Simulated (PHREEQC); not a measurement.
PHREEQC input (ion-association model, wateq4f.dat):

```
SOLUTION 1
  temp 25
  units mol/kgw
  pH 7 charge
  N(5) 0.114
  Cu(2) 0.057
  B 0.011
  F 0.044
  Cl 0.002
  K 0.002
  C(4) 1 CO2(g) -2
END
```

Output (species under 1e-10 mol/kgw left out):

```
Initial solution 1.

-----------------------------Solution composition------------------------------

	Elements           Molality       Moles

	B                 1.100e-02   1.100e-02
	C(4)              3.267e-04   3.267e-04  Equilibrium with CO2(g)
	Cl                2.000e-03   2.000e-03
	Cu(2)             5.700e-02   5.700e-02
	F                 4.400e-02   4.400e-02
	K                 2.000e-03   2.000e-03
	N(5)              1.140e-01   1.140e-01

----------------------------Description of solution----------------------------

                                       pH  =   2.076      Charge balance
                                       pe  =   4.000
                        Activity of water  =   0.997
                 Ionic strength (mol/kgw)  =   1.829e-01
                       Mass of water (kg)  =   1.000e+00
                 Total alkalinity (eq/kg)  =  -4.400e-02
                       Total CO2 (mol/kg)  =   3.267e-04
                       Temperature (°C)  =  25.00
                  Electrical balance (eq)  =  -1.461e-11
 Percent error, 100*(Cat-|An|)/(Cat+|An|)  =  -0.00
                               Iterations  =  10
                                  Total H  = 1.110334e+02
                                  Total O  = 5.585384e+01

----------------------------Distribution of species----------------------------

                                               Log       Log       Log    mole V
   Species          Molality    Activity  Molality  Activity     Gamma  cm³/mol

   H+              1.047e-02   8.390e-03    -1.980    -2.076    -0.096      0.00
   H2O             5.551e+01   9.966e-01     1.744    -0.001     0.000     18.07
B             1.100e-02
   BF4-            8.904e-03   6.140e-03    -2.050    -2.212    -0.161     (0)
   H3BO3           1.363e-03   1.421e-03    -2.866    -2.847     0.018     (0)
   BF3OH-          5.881e-04   4.055e-04    -3.231    -3.392    -0.161     (0)
   BF2(OH)2-       1.443e-04   9.950e-05    -3.841    -4.002    -0.161     (0)
   BF(OH)3-        3.623e-07   2.498e-07    -6.441    -6.602    -0.161     (0)
   H2BO3-          1.414e-10   9.749e-11    -9.850   -10.011    -0.161     (0)
C(4)          3.267e-04
   CO2             3.264e-04   3.405e-04    -3.486    -3.468     0.018     (0)
   CuHCO3+         2.290e-07   1.718e-07    -6.640    -6.765    -0.125     (0)
   HCO3-           2.393e-08   1.799e-08    -7.621    -7.745    -0.124     (0)
Cl            2.000e-03
   Cl-             1.903e-03   1.368e-03    -2.721    -2.864    -0.143     (0)
   CuCl+           9.678e-05   7.017e-05    -4.014    -4.154    -0.140     (0)
   CuCl2           4.942e-08   5.154e-08    -7.306    -7.288     0.018     (0)
Cu(2)         5.700e-02
   Cu+2            5.670e-02   1.906e-02    -1.246    -1.720    -0.473     (0)
   CuF+            2.041e-04   1.531e-04    -3.690    -3.815    -0.125     (0)
   CuCl+           9.678e-05   7.017e-05    -4.014    -4.154    -0.140     (0)
   CuHCO3+         2.290e-07   1.718e-07    -6.640    -6.765    -0.125     (0)
   CuCl2           4.942e-08   5.154e-08    -7.306    -7.288     0.018     (0)
   CuOH+           3.123e-08   2.264e-08    -7.505    -7.645    -0.140     (0)
   Cu2(OH)2+2      7.081e-10   2.243e-10    -9.150    -9.649    -0.499     (0)
F             4.400e-02
   BF4-            8.904e-03   6.140e-03    -2.050    -2.212    -0.161     (0)
   HF              5.326e-03   5.555e-03    -2.274    -2.255     0.018     (0)
   F-              6.182e-04   4.415e-04    -3.209    -3.355    -0.146     (0)
   BF3OH-          5.881e-04   4.055e-04    -3.231    -3.392    -0.161     (0)
   CuF+            2.041e-04   1.531e-04    -3.690    -3.815    -0.125     (0)
   BF2(OH)2-       1.443e-04   9.950e-05    -3.841    -4.002    -0.161     (0)
   H2F2            7.710e-05   8.042e-05    -4.113    -4.095     0.018     (0)
   HF2-            1.318e-05   9.410e-06    -4.880    -5.026    -0.146     (0)
   BF(OH)3-        3.623e-07   2.498e-07    -6.441    -6.602    -0.161     (0)
K             2.000e-03
   K+              2.000e-03   1.437e-03    -2.699    -2.842    -0.143     (0)
N(5)          1.140e-01
   NO3-            1.140e-01   8.007e-02    -0.943    -1.097    -0.153     (0)

------------------------------Saturation indices-------------------------------

  Phase               SI** log IAP   log K(298 K,   1 atm)

  Atacamite        -7.42     -0.08    7.34  Cu2(OH)3Cl
  Azurite         -16.10    -12.35    3.75  Cu3(OH)2(CO3)2
  CO2(g)           -2.00     -3.47   -1.47  CO2
  Cu(OH)2          -6.21      2.43    8.64  Cu(OH)2
  Cu2(OH)3NO3      -7.55      1.69    9.24  Cu2(OH)3NO3
  CuCO3            -8.09    -17.72   -9.63  CuCO3
  CuF2             -7.81     -8.43   -0.62  CuF2
  CuF2:2H2O        -3.88     -8.43   -4.55  CuF2:2H2O
  H2(g)           -12.15    -15.30   -3.15  H2
  H2O(g)           -1.51     -0.00    1.51  H2O
  Malachite       -10.11     -4.96    5.15  Cu2(OH)2CO3
  Melanothallite  -11.18     -7.45    3.73  CuCl2
  O2(g)           -58.89    -61.78   -2.89  O2
  Tenorite         -5.19      2.43    7.62  CuO

**For a gas, SI = log10(fugacity). Fugacity = pressure * phi / 1 atm.
  For ideal gases, phi = 1.
```

This is a speciation only: nothing precipitates in the calculation. Species that the database lacks are ignored. Real BF4- forms and hydrolyses slowly; the run takes it at equilibrium. Rows of some solids may be left out of the saturation table. The pe isn't typed and stays at its default of 4, so the indices of metals, sulfur and redox gases mean little.
